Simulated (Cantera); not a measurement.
Cantera run:

```python
import numpy as np
import cantera as ct

gas_names = """
    CL CLO CL2 H HCL HNO HNO2 HNO3 HOCL HO2 H2 H2O H2O2 N NH NH2 NH3 NH2OH NO NO2 NO3 N2 N2H2 N2H4 N2O O
    OH O2 O3 Ti TiCL TiCL2 TiCL3 TiCL4 TiO TiOCL TiOCL2 TiO2
""".split()
cond_names = """
    H2O(s) H2O(L) NH4CL(a) NH4CL(b) Ti(a) Ti(b) Ti(L) TiCL2(s) TiCL3(s) TiCL4(L) TiN(s) TiN(L) TiO(a)
    TiO(b) TiO(L) TiO2(ru) TiO2(L) Ti2O3(a) Ti2O3(b) Ti2O3(L) Ti3O5(a) Ti3O5(b) Ti3O5(L) Ti4O7(s)
    Ti4O7(L)
""".split()


# ... load() reads the species with a 1 bar reference pressure and builds the phases ...
atoms = {
    'TiCl4': {'Ti': 1, 'CL': 4},
    'H2O': {'H': 2, 'O': 1},
    'N2': {'N': 2},
}
top_T = {'TiCL2(s)': 1300, 'TiCL3(s)': 1000}  # K; cautious upper limits of use, not melting points


# ... equilibrate(T, P, feed) seeds the gas with the atoms and calls Mixture.equilibrate('TP', solver="vcs", rtol=1e-11, max_steps=5000) ...
results = []
feed = {'TiCl4': 1, 'H2O': 1.4, 'N2': 4.8}  # mol
T = 1398  # K
P = 28  # Pa
mix = equilibrate(T, P, feed)
results.append((T, P, feed, dict(zip(mix.species_names, mix.species_moles))))
print(gas.report(threshold=1e-05))
for i in range(1, mix.n_phases):
    print(f"{mix.phase(i).name:16s} {mix.phase_moles(i):12.5e} mol")
```

It prints:

```
       temperature   1398 K
          pressure   28 Pa
           density   8.8766e-05 kg/m^3
  mean mol. weight   36.85 kg/kmol
   phase of matter   gas

                          1 kg             1 kmol
                     ---------------   ---------------
          enthalpy       -5.7283e+05       -2.1109e+07  J
   internal energy       -8.8827e+05       -3.2732e+07  J
           entropy            8740.8         3.221e+05  J/K
    Gibbs function       -1.2792e+07        -4.714e+08  J
 heat capacity c_p            993.49             36610  J/K
 heat capacity c_v            767.86             28295  J/K

                      mass frac. Y      mole frac. X     chem. pot. / RT
                     ---------------   ---------------   ---------------
                CL         0.0077686         0.0080753            -24.48
               CL2         4.484e-05        2.3305e-05            -48.96
               HCL           0.34764           0.35137           -42.362
                H2        5.6209e-06        0.00010274           -35.764
                N2           0.45821           0.60273           -34.485
             TiCL3          0.033097         0.0079083           -104.91
             TiCL4           0.15313          0.029751           -129.39
            TiOCL2        9.2034e-05        2.5165e-05            -111.4
     [  +30 minor]        1.2371e-05        1.3456e-05

Ti(b)             0.00000e+00 mol
TiCL4(L)          0.00000e+00 mol
TiN(s)            0.00000e+00 mol
TiO(b)            0.00000e+00 mol
TiO2(ru)          6.99868e-01 mol
Ti2O3(b)          0.00000e+00 mol
Ti3O5(b)          0.00000e+00 mol
Ti4O7(s)          0.00000e+00 mol
```

Equilibrium computed with Cantera from the NASA thermochemical tables; the gas is ideal and each condensed phase is pure.
